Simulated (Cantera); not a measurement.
Cantera run:

```python
import numpy as np
import cantera as ct

gas_names = """
    H H2 N NH NH2 NH3 N2 N2H2 N2H4 Ti
""".split()
cond_names = """
    Ti(a) Ti(b) Ti(L) TiN(s) TiN(L)
""".split()


# ... load() reads the species with a 1 bar reference pressure and builds the phases ...
atoms = {
    'Ti': {'Ti': 1},
    'NH3': {'N': 1, 'H': 3},
}
top_T = {}  # K; cautious upper limits of use, not melting points


# ... equilibrate(T, P, feed) seeds the gas with the atoms and calls Mixture.equilibrate('TP', solver="vcs", rtol=1e-11, max_steps=5000) ...
results = []
feed = {'Ti': 1, 'NH3': 0.33}  # mol
P = 13332.2  # Pa
for T in [1523, 1598, 1673, 1748, 1823, 1898, 1973, 2048, 2123]:
    mix = equilibrate(T, P, feed)
    results.append((T, P, feed, dict(zip(mix.species_names, mix.species_moles))))

top = {s: max(r[3][s] / sum(r[3][g] for g in gas_names) for r in results) for s in gas_names}
cols = sorted((s for s in top if top[s] > 1e-06), key=lambda s: -top[s])[:5]
seen = [c for c in cond_names if any(r[3].get(c, 0) > 1e-12 for r in results)]
print("log10 of partial pressures in bar; condensed amounts in mol")
print(f"{'T/K':>10s}" + "".join(f"{s[:9]:>10s}" for s in cols + seen))
for T, P, feed, n in results:
    ng = sum(n[g] for g in gas_names)
    print(f"{T:10.4g}" + "".join(f"{np.log10(max(n[s] / ng * P / 1e5, 1e-99)):10.3f}" for s in cols)
          + "".join(f"{n.get(c, 0):10.4g}" for c in seen))
```

It prints:

```
log10 of partial pressures in bar; condensed amounts in mol
       T/K        H2         H        Ti        N2     Ti(b)     Ti(L)    TiN(s)
      1523    -0.875    -5.074    -8.726   -13.292      0.67         0      0.33
      1598    -0.875    -4.711    -7.988   -12.210      0.67         0      0.33
      1673    -0.875    -4.381    -7.316   -11.227      0.67         0      0.33
      1748    -0.875    -4.079    -6.704   -10.328      0.67         0      0.33
      1823    -0.876    -3.801    -6.143    -9.504      0.67         0      0.33
      1898    -0.876    -3.545    -5.628    -8.746      0.67         0      0.33
      1973    -0.877    -3.308    -5.159    -8.034         0      0.67      0.33
      2048    -0.878    -3.089    -4.735    -7.356         0    0.6699      0.33
      2123    -0.880    -2.885    -4.342    -6.726         0    0.6698      0.33
```

Method: chemical equilibrium by Gibbs-energy minimisation in Cantera with the NASA 1993 tables (ideal gas, pure condensed phases). Mutual solubility and eutectic melting of coexisting phases are not modelled. TiN: taken at fixed stoichiometry. Condensed phases not in the tables: Ti2N, N, O or C dissolved in the metal.
